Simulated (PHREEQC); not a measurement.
Part of a PHREEQC output (ion-association model, wateq4f.dat) (species under 1e-09 mol/kgw left out):

```
Initial solution 1.

-----------------------------Solution composition------------------------------

	Elements           Molality       Moles

	F                 3.200e-01   3.200e-01
	N(5)              3.600e-01   3.600e-01
	Na                3.200e-01   3.200e-01
	Pb                1.800e-01   1.800e-01

----------------------------Description of solution----------------------------

                                       pH  =   5.629      Charge balance
                                       pe  =   4.000
                        Activity of water  =   0.984
                 Ionic strength (mol/kgw)  =   5.318e-01
                       Mass of water (kg)  =   1.000e+00
                 Total alkalinity (eq/kg)  =  -1.440e-14
                       Temperature (°C)  =  55.00
                  Electrical balance (eq)  =  -2.638e-14
 Percent error, 100*(Cat-|An|)/(Cat+|An|)  =  -0.00
                               Iterations  =  10
                                  Total H  = 1.110140e+02
                                  Total O  = 5.658699e+01

----------------------------Distribution of species----------------------------

                                               Log       Log       Log    mole V
   Species          Molality    Activity  Molality  Activity     Gamma  cm³/mol

   H+              3.123e-06   2.350e-06    -5.505    -5.629    -0.124      0.00
   OH-             4.829e-08   2.959e-08    -7.316    -7.529    -0.213     (0)
   H2O             5.551e+01   9.839e-01     1.744    -0.007     0.000     18.28
F             3.200e-01
   F-              1.358e-01   8.323e-02    -0.867    -1.080    -0.213     (0)
   PbF2            2.827e-02   3.195e-02    -1.549    -1.496     0.053     (0)
   PbF3-           2.669e-02   1.926e-02    -1.574    -1.715    -0.142     (0)
   PbF+            2.605e-02   1.880e-02    -1.584    -1.726    -0.142     (0)
   NaF             9.119e-03   1.031e-02    -2.040    -1.987     0.053     (0)
   PbF4-2          2.828e-03   7.674e-04    -2.549    -3.115    -0.566     (0)
   HF              4.592e-04   5.191e-04    -3.338    -3.285     0.053     (0)
   HF2-            3.086e-04   1.891e-04    -3.511    -3.723    -0.213     (0)
   H2F2            1.984e-07   2.243e-07    -6.702    -6.649     0.053     (0)
N(5)          3.600e-01
   NO3-            3.119e-01   1.847e-01    -0.506    -0.734    -0.228     (0)
   PbNO3+          4.806e-02   3.469e-02    -1.318    -1.460    -0.142     (0)
Na            3.200e-01
   Na+             3.109e-01   2.152e-01    -0.507    -0.667    -0.160     (0)
   NaF             9.119e-03   1.031e-02    -2.040    -1.987     0.053     (0)
Pb            1.800e-01
   PbNO3+          4.806e-02   3.469e-02    -1.318    -1.460    -0.142     (0)
   Pb+2            4.680e-02   1.270e-02    -1.330    -1.896    -0.566     (0)
   PbF2            2.827e-02   3.195e-02    -1.549    -1.496     0.053     (0)
   PbF3-           2.669e-02   1.926e-02    -1.574    -1.715    -0.142     (0)
   PbF+            2.605e-02   1.880e-02    -1.584    -1.726    -0.142     (0)
   PbF4-2          2.828e-03   7.674e-04    -2.549    -3.115    -0.566     (0)
   Pb2OH+3         5.546e-04   2.948e-05    -3.256    -4.530    -1.274     (0)
   PbOH+           1.436e-04   1.037e-04    -3.843    -3.984    -0.142     (0)
   Pb3(OH)4+2      1.824e-05   4.951e-06    -4.739    -5.305    -0.566     (0)
   Pb(OH)2         1.494e-08   1.689e-08    -7.826    -7.772     0.053     (0)

------------------------------Saturation indices-------------------------------

  Phase               SI** log IAP   log K(328 K,   1 atm)

  H2(g)           -19.26    -22.53   -3.27  H2
  H2O(g)           -0.81     -0.01    0.80  H2O
  Litharge         -2.27      9.35   11.62  PbO
  Massicot         -2.43      9.35   11.79  PbO
  Minium          -19.49     47.31   66.80  Pb3O4
  O2(g)           -35.50    -38.55   -3.05  O2
  Pb(OH)2           2.14      9.35    7.21  Pb(OH)2
  Pb2O(OH)2        -7.50     18.70   26.20  PbO:Pb(OH)2
  Pb2O3           -23.08     37.96   61.04  Pb2O3
  PbF2              3.43     -4.06   -7.49  PbF2
  PbMetal         -14.19     -9.90    4.30  Pb
  PbO:0.3H2O       -3.63      9.35   12.98  PbO:0.33H2O
  Plattnerite     -15.96     28.61   44.56  PbO2

**For a gas, SI = log10(fugacity). Fugacity = pressure * phi / 1 atm.
  For ideal gases, phi = 1.
```

**Question.** What share of the Pb does its main species hold, and what mean charge does dissolved Pb carry?

**Answer.** PbNO3+ holds 27 % of the Pb; over all its species the charge per Pb is 0.76.

This is a speciation only: nothing precipitates in the calculation. Saturation is exceeded, for instance for PbF2, Pb(OH)2; the values hold only as long as no solid forms. Species that the database lacks are ignored. Constants without temperature data keep their 25 °C values here. Rows of some solids may be left out of the saturation table. The pe isn't typed and stays at its default of 4, so the indices of metals, sulfur and redox gases mean little. Solids whose constants lack an enthalpy keep their 25 °C log K in the table.
